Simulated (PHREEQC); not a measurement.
Part of a PHREEQC output (ion-association model, phreeqc.dat) (species under 1e-09 mol/kgw left out):

```
Initial solution 1.

-----------------------------Solution composition------------------------------

	Elements           Molality       Moles

	F                 3.800e-03   3.800e-03
	Na                1.900e-03   1.900e-03

----------------------------Description of solution----------------------------

                                       pH  =   3.448      Charge balance
                                       pe  =   4.000
    Specific Conductance (µS/cm,  40°C)  = 459
                        Density (g/cm³)  =   0.99231
                               Volume (L)  =   1.00787
                        Activity of water  =   1.000
                 Ionic strength (mol/kgw)  =   2.273e-03
                       Mass of water (kg)  =   1.000e+00
                 Total alkalinity (eq/kg)  =  -1.900e-03
                       Temperature (°C)  =  40.00
                  Electrical balance (eq)  =   3.258e-12
 Percent error, 100*(Cat-|An|)/(Cat+|An|)  =   0.00
                               Iterations  =   7
                                  Total H  = 1.110143e+02
                                  Total O  = 5.550622e+01

----------------------------Distribution of species----------------------------

                                               Log       Log       Log    mole V
   Species          Molality    Activity  Molality  Activity     Gamma  cm³/mol

   H+              3.752e-04   3.568e-04    -3.426    -3.448    -0.022      0.00
   H2O             5.551e+01   9.999e-01     1.744    -0.000     0.000     18.16
F             3.800e-03
   F-              2.259e-03   2.139e-03    -2.646    -2.670    -0.024     -1.32
   HF              1.510e-03   1.511e-03    -2.821    -2.821     0.000     13.06
   HF2-            1.432e-05   1.357e-05    -4.844    -4.868    -0.023     22.53
   NaF             2.213e-06   2.214e-06    -5.655    -5.655     0.000      7.73
Na            1.900e-03
   Na+             1.898e-03   1.799e-03    -2.722    -2.745    -0.023     -0.81
   NaF             2.213e-06   2.214e-06    -5.655    -5.655     0.000      7.73

------------------------------Saturation indices-------------------------------

  Phase               SI** log IAP   log K(313 K,   1 atm)

  H2(g)           -14.98    -18.11   -3.13  H2
  H2O(g)           -1.14     -0.00    1.14  H2O
  O2(g)           -48.57    -51.56   -2.98  O2

**For a gas, SI = log10(fugacity). Fugacity = pressure * phi / 1 atm.
  For ideal gases, phi = 1.
```

Problem. What share of the F does its main species hold, and what mean charge does dissolved F carry?

Solution. F- holds 59 % of the F; over all its species the charge per F is -0.60.

Precipitation was switched off in this run. Complexes and solids missing from the database can't appear. Away from 25 °C the constants follow the database's enthalpies or fits; those with neither stay at their 25 °C values. Rows of some solids may be left out of the saturation table. The pe isn't typed and stays at its default of 4, so the indices of metals, sulfur and redox gases mean little. Solids whose constants lack an enthalpy keep their 25 °C log K in the table.
